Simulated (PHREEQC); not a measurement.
Part of a PHREEQC output (ion-association model, phreeqc.dat) (species under 1e-09 mol/kgw left out):

```
Initial solution 1.

-----------------------------Solution composition------------------------------

	Elements           Molality       Moles

	Cu(2)             1.500e-01   1.500e-01
	N(5)              3.001e-01   3.001e-01
	Na                1.560e-02   1.560e-02
	S(6)              7.800e-03   7.800e-03

----------------------------Description of solution----------------------------

                                       pH  =   4.176      Charge balance
                                       pe  =   4.000
    Specific Conductance (µS/cm,  10°C)  = 16897
                        Density (g/cm³)  =   1.02398
                               Volume (L)  =   1.00514
                        Activity of water  =   0.992
                 Ionic strength (mol/kgw)  =   4.553e-01
                       Mass of water (kg)  =   1.000e+00
                 Total alkalinity (eq/kg)  =  -6.200e-05
                       Temperature (°C)  =  10.00
                  Electrical balance (eq)  =   7.373e-16
 Percent error, 100*(Cat-|An|)/(Cat+|An|)  =   0.00
                               Iterations  =   9
                                  Total H  = 1.110126e+02
                                  Total O  = 5.643763e+01

----------------------------Distribution of species----------------------------

                                               Log       Log       Log    mole V
   Species          Molality    Activity  Molality  Activity     Gamma  cm³/mol

   H+              8.644e-05   6.668e-05    -4.063    -4.176    -0.113      0.00
   H2O             5.551e+01   9.920e-01     1.744    -0.003     0.000     18.02
Cu(2)         1.500e-01
   Cu+2            1.455e-01   3.834e-02    -0.837    -1.416    -0.579    -25.58
   CuSO4           4.502e-03   5.000e-03    -2.347    -2.301     0.046     10.72
   Cu2(OH)2+2      1.006e-05   2.968e-06    -4.997    -5.528    -0.530     (0)
   CuOH+           8.607e-06   5.704e-06    -5.065    -5.244    -0.179     (0)
   Cu(OH)2         1.597e-07   1.773e-07    -6.797    -6.751     0.046     (0)
N(5)          3.001e-01
   NO3-            3.001e-01   1.883e-01    -0.523    -0.725    -0.202     28.30
Na            1.560e-02
   Na+             1.555e-02   1.127e-02    -1.808    -1.948    -0.140     -1.56
   NaSO4-          5.185e-05   3.641e-05    -4.285    -4.439    -0.154     19.66
S(6)          7.800e-03
   CuSO4           4.502e-03   5.000e-03    -2.347    -2.301     0.046     10.72
   SO4-2           3.241e-03   7.123e-04    -2.489    -3.147    -0.658     13.85
   NaSO4-          5.185e-05   3.641e-05    -4.285    -4.439    -0.154     19.66
   HSO4-           4.615e-06   3.401e-06    -5.336    -5.468    -0.133     39.41

------------------------------Saturation indices-------------------------------

  Phase               SI** log IAP   log K(283 K,   1 atm)

  H2(g)           -16.38    -19.43   -3.05  H2
  H2O(g)           -1.91     -0.00    1.91  H2O
  O2(g)           -55.85    -58.62   -2.77  O2

**For a gas, SI = log10(fugacity). Fugacity = pressure * phi / 1 atm.
  For ideal gases, phi = 1.
```

What share of the Cu does its main species hold, and what mean charge does dissolved Cu carry?

Cu+2 holds 97 % of the Cu; over all its species the charge per Cu is 1.94.

No solid was allowed to form. Away from 25 °C the constants follow the database's enthalpies or fits; those with neither stay at their 25 °C values. Rows of some solids may be left out of the saturation table. The pe isn't typed and stays at its default of 4, so the indices of metals, sulfur and redox gases mean little. Solids whose constants lack an enthalpy keep their 25 °C log K in the table.
